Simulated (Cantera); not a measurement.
## Gas-phase reforming

An isothermal, constant-pressure homogeneous reactor starts with 57.8 % CH₄, 42.2 % CO₂, at 1550 K and 500000 Pa.

Detailed kinetics in Cantera: GRI-Mech 3.0 (53 species, 325 reactions).

```csv
t (s),x CH₄,x CO₂,x OH,x CO,x CH₂CO,x HO₂,x H₂O₂
7.00e-6,0.578,0.422,2.63e-10,1.89e-7,<1e-12,<1e-12,<1e-12
6.30e-5,0.578,0.422,3.33e-10,2.21e-6,2.29e-12,<1e-12,<1e-12
0.000566,0.574,0.422,7.34e-10,3.66e-5,4.47e-10,<1e-12,<1e-12
0.00509,0.527,0.411,6.98e-9,0.00180,1.70e-7,<1e-12,<1e-12
0.0458,0.308,0.298,5.55e-8,0.0570,9.79e-6,<1e-12,<1e-12
0.412,0.106,0.0735,1.83e-7,0.251,3.90e-5,<1e-12,<1e-12
3.71,0.108,0.0350,7.40e-8,0.365,9.10e-6,<1e-12,<1e-12
33.4,0.0787,0.00606,1.23e-8,0.438,2.37e-6,<1e-12,<1e-12
300,0.0655,3.01e-5,6.12e-11,0.451,1.71e-6,<1e-12,<1e-12
```
x: mole fraction; the columns are a selection and need not sum to one.

Equilibrium at this temperature and pressure: CH₄ 0.0654, CO₂ 1.51e-5, OH 3.07e-11, CO 0.451, CH₂CO 1.72e-6, HO₂ <1e-12, H₂O₂ <1e-12 (gas phase only).
